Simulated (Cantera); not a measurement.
**Premixed flame**

A freely propagating, adiabatic, planar premixed flame of 5.61 % C₂H₄, 19.8 % O₂, 74.6 % N₂, equivalence ratio 0.85, unburnt at 398 K and 3.50 bar; mixture-averaged transport, grid criteria slope 0.08 and curve 0.16, no radiation.

Model: GRI-Mech 3.0 (53 species, 325 reactions), integrated in Cantera. GRI-Mech 3.0 was tuned for natural gas; its chemistry of ethylene as a main component is partial and can be far from experiment. Burning velocities carry a grid error of a few per cent, more on coarse grids.

| z (mm) | T (K) | u (m/s) | x C₂H₄ | x O₂ | x C₂H₆ | x O | x CH₄ | x CH₂ |
|---|---|---|---|---|---|---|---|---|
| -0.277 | 398 | 0.829 | 0.0561 | 0.198 | <1e-8 | <1e-8 | 9.97e-8 | <1e-8 |
| -0.184 | 399 | 0.830 | 0.0560 | 0.198 | 1.97e-8 | <1e-8 | 9.19e-7 | <1e-8 |
| -0.138 | 402 | 0.838 | 0.0560 | 0.197 | 1.92e-7 | <1e-8 | 5.40e-6 | <1e-8 |
| -0.0922 | 428 | 0.894 | 0.0554 | 0.195 | 2.39e-6 | <1e-8 | 3.84e-5 | <1e-8 |
| -0.0461 | 716 | 1.51 | 0.0467 | 0.173 | 6.67e-5 | 1.43e-6 | 0.000399 | 2.30e-8 |
| -0.0231 | 1147 | 2.46 | 0.0283 | 0.135 | 0.000161 | 6.57e-5 | 0.000938 | 4.25e-6 |
| 0 | 1570 | 3.40 | 0.00779 | 0.0933 | 4.23e-5 | 0.000735 | 0.000862 | 2.92e-5 |
| 0.0231 | 1791 | 3.89 | 0.000680 | 0.0671 | 1.08e-6 | 0.00271 | 0.000230 | 2.28e-5 |
| 0.0461 | 1880 | 4.06 | 2.39e-5 | 0.0552 | <1e-8 | 0.00446 | 2.59e-5 | 2.91e-6 |
| 0.0922 | 1980 | 4.24 | 2.82e-8 | 0.0459 | <1e-8 | 0.00489 | 2.01e-7 | 2.10e-8 |
| 0.184 | 2092 | 4.44 | <1e-8 | 0.0397 | <1e-8 | 0.00378 | <1e-8 | <1e-8 |
| 0.369 | 2191 | 4.62 | <1e-8 | 0.0357 | <1e-8 | 0.00229 | <1e-8 | <1e-8 |
| 0.738 | 2263 | 4.75 | <1e-8 | 0.0328 | <1e-8 | 0.00125 | <1e-8 | <1e-8 |
x: mole fraction of selected species; z is measured from the peak of heat release.

```
Item                         Result
------------------------  ---------
laminar burning velocity  82.8 cm/s
thermal thickness         0.0922 mm
peak x(C₂H₆)               0.000162
peak x(O)                   0.00497
peak x(CH₄)                 0.00105
peak x(CH₂)                 3.48e-5
```
